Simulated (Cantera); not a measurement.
Predominance diagram of Fe at 1450 K against the partial pressures of O₂ and SO₂ (log10, bar). Source: NASA polynomial tables (part measured, part estimated), evaluated in Cantera. Candidates: Fe(γ), FeO(s), FeS(s), Fe₂O₃(s), Fe₃O₄(s). Only these pure phases compete in this equilibrium. FeO, FeS: taken at fixed stoichiometry.

```
log p(SO₂) \ log p(O₂)
        columns: -30, -28.7, -27.4, -26.1, -24.8, -23.5, -22.2, -20.9, -19.6, -18.3, -17, -15.7, -14.3, -13, -11.7, -10.4, -9.1, -7.8, -6.5, -5.2, -3.9, -2.6, -1.3, 0
      1  A A A A A A A A A A A A A A A A A B B B B C C C
   -0.7  A A A A A A A A A A A A A A A D E B B B B C C C
   -2.4  A A A A A A A A A A A A A A D D E B B B B C C C
   -4.1  A A A A A A A A A A A A A D D E E B B B B C C C
   -5.8  A A A A A A A A A A A A D D E E E B B B B C C C
   -7.5  A A A A A A A A A A D D D F E E E B B B B C C C
   -9.2  A A A A A A A A A D D F F F E E E B B B B C C C
  -10.9  A A A A A A A A D D F F F F E E E B B B B C C C
  -12.6  A A A A A A D D D F F F F F E E E B B B B C C C
  -14.3  A A A A A D D F F F F F F F E E E B B B B C C C
    -16  A A A A D D F F F F F F F F E E E B B B B C C C
```

A: out of reach (another gas would pass 10 bar, or a non-metal would condense); B: Fe₃O₄(s); C: Fe₂O₃(s); D: FeS(s); E: FeO(s); F: Fe(γ).
